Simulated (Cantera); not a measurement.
Cantera run:

```python
import numpy as np
import cantera as ct

gas_names = """
    N NO N2O N2
""".split()
cond_names = """
    Ti2O3(a) Ti2O3(b) Ti2O3(L) TiO(a) TiO(b) TiO(L)
""".split()


# ... load() reads the species with a 1 bar reference pressure and builds the phases ...
species = {s.name: s for s in load("nasa_gas.yaml", gas_names) + load("nasa_condensed.yaml", cond_names)}
# Each term lists the table entries of one substance; the one whose range holds T is used.
reactions = {
    'Ti2O3 + N(g) = NO(g) + 2 TiO':
        [(-1, ['Ti2O3(a)', 'Ti2O3(b)', 'Ti2O3(L)']), (-1, ['N']), (1, ['NO']), (2, ['TiO(a)', 'TiO(b)', 'TiO(L)'])],
    'N2O(g) + 2 TiO = N2(g) + Ti2O3':
        [(-1, ['N2O']), (-2, ['TiO(a)', 'TiO(b)', 'TiO(L)']), (1, ['N2']), (1, ['Ti2O3(a)', 'Ti2O3(b)', 'Ti2O3(L)'])],
}


def pick(names, T):
    return next(species[n] for n in names if species[n].thermo.min_temp <= T <= species[n].thermo.max_temp)


results = []
for label, terms in reactions.items():
    print(label)
    print("     T/K   dH/kJ  dS/(J/K)   dG/kJ   log10 K")
    for T in [300, 623, 723, 823, 923, 1023, 1123, 1223, 1323, 1423, 1523]:
        used = [(nu, pick(names, T)) for nu, names in terms]
        dH = sum(nu * s.thermo.h(T) for nu, s in used) / 1e6
        dS = sum(nu * s.thermo.s(T) for nu, s in used) / 1e3
        dG = dH - T * dS / 1e3
        logK = -dG * 1e6 / (ct.gas_constant * T * np.log(10))
        results.append((label, T, dH, dS, dG, logK, [s.name for _, s in used]))
        print(f"{T:8g} {dH:8.1f} {dS:8.1f} {dG:8.1f} {logK:8.2f}")
```

Output:

```
Ti2O3 + N(g) = NO(g) + 2 TiO
     T/K   dH/kJ  dS/(J/K)   dG/kJ   log10 K
     300     54.1     49.4     39.2    -6.83
     623     46.2     32.7     25.8    -2.17
     723     43.9     29.2     22.7    -1.64
     823     41.7     26.5     20.0    -1.27
     923     39.9     24.3     17.4    -0.99
    1023     38.3     22.7     15.1    -0.77
    1123     37.0     21.5     12.9    -0.60
    1223     36.1     20.7     10.8    -0.46
    1323     43.8     26.8      8.4    -0.33
    1423     43.4     26.5      5.7    -0.21
    1523     43.4     26.5      3.0    -0.10
N2O(g) + 2 TiO = N2(g) + Ti2O3
     T/K   dH/kJ  dS/(J/K)   dG/kJ   log10 K
     300   -517.1    -20.4   -511.0    88.96
     623   -510.9     -7.2   -506.4    42.46
     723   -509.4     -5.0   -505.8    36.54
     823   -508.2     -3.4   -505.4    32.08
     923   -507.3     -2.3   -505.1    28.59
    1023   -506.6     -1.6   -505.0    25.78
    1123   -506.3     -1.3   -504.8    23.48
    1223   -506.3     -1.3   -504.7    21.55
    1323   -514.9     -8.1   -504.2    19.90
    1423   -515.5     -8.6   -503.3    18.48
    1523   -516.4     -9.2   -502.4    17.23
```

Source: NASA polynomial tables (part measured, part estimated), evaluated in Cantera. TiO: taken at fixed stoichiometry. Condensed species are held in their standard states even where they would react or evaporate.
